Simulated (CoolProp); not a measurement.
A single-stage vapour-compression cycle with 1-butene: evaporating at 325.15 K (dew point), condensing at 345.15 K (bubble point), superheat 8 K, subcooling 5 K, compressor efficiency 0.65, no pressure losses. Each further row changes one setting.

Values from CoolProp's reference Helmholtz-energy equation of state, Lemmon 2005. It is a short technical equation, of lower accuracy than the large ones.

| case | cooling COP | pressure ratio | discharge temperature (K) | refrigerating effect (kJ/kg) | volumetric capacity (kJ/m³) |
|---|---|---|---|---|---|
| as stated | … | 1.60 | 356.6 | 305 | 4450 |
| evaporating temperature 330.15 K | 13.5 | 1.42 | … | 311 | … |
| condensing temperature 340.15 K | 13.4 | … | 350.9 | 318 | 4630 |
| subcooling 10 K | 10.2 | 1.60 | 356.6 | 318 | 4630 |
| superheat 18 K | 9.92 | 1.60 | 366.6 | 324 | 4510 |
| compressor efficiency 0.55 | 8.30 | 1.60 | 359.4 | 305 | 4450 |

Question: What belongs in the gaps?

Answer: 
- as stated, cooling COP: 9.81
- evaporating temperature 330.15 K, discharge temperature (K): 355.6
- evaporating temperature 330.15 K, volumetric capacity (kJ/m³): 5130
- condensing temperature 340.15 K, pressure ratio: 1.43
